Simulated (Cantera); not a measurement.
A perfectly stirred reactor is fed with C2H6 : O2 : N2 = 1 : 5.47 : 31.2 (molar parts), at 4.93 atm; it is adiabatic with a 300 K inlet, and is followed from long to short residence time, starting on the burning branch (τ in s: 0.02, 0.0092, 0.0042, 0.0019, 0.00087, 0.00039, 0.00018, 8.2e-05, 3.7e-05, 1.7e-05, 7.7e-06, 3.5e-06).

Model: GRI-Mech 3.0 (53 species, 325 reactions), integrated in Cantera.

Q: Predict: blow-out, bracketed by the residence times tried; x(C2H6) at τ = 20.0 ms; x(O2) at τ = 20.0 ms; x(NO) at τ = 20.0 ms; x(CO2) at τ = 20.0 ms; x(OH) at τ = 20.0 ms; x(C2H6) at τ = 0.180 ms; x(O2) at τ = 0.180 ms.

A: 
```json
{
 "blow_out_bracketed_by_the_residence_times_tried": "burning at 9.20 ms, out at 4.20 ms",
 "x(C2H6) at τ = 20.0 ms": "1.85e-5",
 "x(O2) at τ = 20.0 ms": "0.0526",
 "x(NO) at τ = 20.0 ms": "6.47e-7",
 "x(CO2) at τ = 20.0 ms": "0.0506",
 "x(OH) at τ = 20.0 ms": "0.000115",
 "x(C2H6) at τ = 0.180 ms": "0.0265",
 "x(O2) at τ = 0.180 ms": "0.145"
}
```
